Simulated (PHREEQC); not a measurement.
PHREEQC input (Pitzer model, pitzer.dat):

```
SOLUTION 1
  temp 25
  units mol/kgw
  pH 7 charge
  S(6) 2.1
  Mg 2.2
  B 0.072
  Cl 0.2
END
```

Output (species under 1e-08 mol/kgw left out):

```
Initial solution 1.

-----------------------------Solution composition------------------------------

	Elements           Molality       Moles

	B                 7.200e-02   7.200e-02
	Cl                2.000e-01   2.000e-01
	Mg                2.200e+00   2.200e+00
	S(6)              2.100e+00   2.100e+00

----------------------------Description of solution----------------------------

                                       pH  =   4.539      Charge balance
                                       pe  =   4.000
    Specific Conductance (µS/cm,  25°C)  = 40638
                        Density (g/cm³)  =   1.22544
                               Volume (L)  =   1.03371
                        Activity of water  =   0.938
                 Ionic strength (mol/kgw)  =   8.700e+00
                       Mass of water (kg)  =   1.000e+00
                 Total alkalinity (eq/kg)  =   1.272e-13
                       Temperature (°C)  =  25.00
                  Electrical balance (eq)  =  -1.124e-08
 Percent error, 100*(Cat-|An|)/(Cat+|An|)  =  -0.00
                               Iterations  =  19
                         Gamma iterations  =   6
                      Osmotic coefficient  =   0.77257
                         Density of water  =   0.99704
                                  Total H  = 1.112286e+02
                                  Total O  = 6.412228e+01

----------------------------Distribution of species----------------------------

                                                    MacInnes  MacInnes
                                MacInnes       Log       Log       Log    mole V
   Species          Molality    Activity  Molality  Activity     Gamma  cm³/mol

   H+              2.172e-05   2.892e-05    -4.663    -4.539     0.124      0.00
   H2O             5.551e+01   9.383e-01     1.744    -0.028     0.000     18.07
B             7.200e-02
   B(OH)3          7.192e-02   8.044e-02    -1.143    -1.095     0.049     39.23
   MgB(OH)4+       4.967e-05   2.796e-05    -4.304    -4.553    -0.250     (0)
   B(OH)4-         1.947e-05   1.505e-06    -4.711    -5.822    -1.112     (0)
   B3O3(OH)4-      4.679e-06   6.061e-07    -5.330    -6.217    -0.888     (0)
Cl            2.000e-01
   Cl-             2.000e-01   1.364e-01    -0.699    -0.865    -0.166     20.45
Mg            2.200e+00
   Mg+2            2.200e+00   7.411e-01     0.342    -0.130    -0.473    -16.61
   MgB(OH)4+       4.967e-05   2.796e-05    -4.304    -4.553    -0.250     (0)
   MgOH+           7.001e-08   3.733e-08    -7.155    -7.428    -0.273     (0)
S(6)          2.100e+00
   SO4-2           2.100e+00   1.606e-02     0.322    -1.794    -2.116     28.75
   HSO4-           5.217e-05   4.425e-05    -4.283    -4.354    -0.072     42.28

------------------------------Saturation indices-------------------------------

  Phase               SI** log IAP   log K(298 K,   1 atm)

  Bischofite       -6.62     -2.03    4.59  MgCl2:6H2O
  Boric_acid,s     -1.06     -1.09   -0.03  B(OH)3
  Brucite          -8.22    -19.10  -10.88  Mg(OH)2
  Epsomite         -0.27     -2.12   -1.85  MgSO4:7H2O
  H2O(g)           -1.53     -0.03    1.50  H2O
  Hexahydrite      -0.52     -2.09   -1.57  MgSO4:6H2O
  Kieserite        -1.68     -1.95   -0.27  MgSO4:H2O
  Leonhardite      -1.15     -2.03   -0.89  MgSO4:4H2O
  MgCl2_2H2O      -16.47     -1.92   14.56  MgCl2:2H2O
  MgCl2_4H2O       -8.95     -1.97    6.98  MgCl2:4H2O
  Pentahydrite     -0.78     -2.06   -1.28  MgSO4:5H2O

**For a gas, SI = log10(fugacity). Fugacity = pressure * phi / 1 atm.
  For ideal gases, phi = 1.
```

Precipitation was switched off in this run. Species that the database lacks are ignored. In brines, pH and single-ion activities rest on the MacInnes convention. Rows of some solids may be left out of the saturation table. The pe isn't typed and stays at its default of 4, so the indices of metals, sulfur and redox gases mean little.
